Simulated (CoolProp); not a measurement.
The fluid at 298.15 K and 3.05 MPa (liquid) is heated at constant pressure to 359.1 K. The same conditions are run with several fluids, on thermodynamics alone (safety and materials aside).

Values from CoolProp's reference Helmholtz-energy equation of state of each fluid (acetone: Lemmon 2006; propyne: Polt 1992; dodecamethylcyclohexasiloxane (D6): Colonna 2008; the fluoroketone C6F12O (FK-5-1-12): McLinden 2015; R404A: Lemmon 2003). The equations of Platzer and Polt are older, rougher fits. Blends and air are pseudo-pure fits.

Task: Rank acetone, propyne, dodecamethylcyclohexasiloxane (D6), the fluoroketone C6F12O (FK-5-1-12), R404A by heat (kJ/kg), highest first.

Result: R404A (184), propyne (165), acetone (135), dodecamethylcyclohexasiloxane (D6) (99.3), the fluoroketone C6F12O (FK-5-1-12) (68.2)

```
fluid                                final phase  final density (kg/m³)
-----------------------------------  -----------  ---------------------
acetone                                   liquid                    717
propyne                                   liquid                    500
dodecamethylcyclohexasiloxane (D6)        liquid                    911
the fluoroketone C6F12O (FK-5-1-12)       liquid                   1430
R404A                                        gas                    146
```
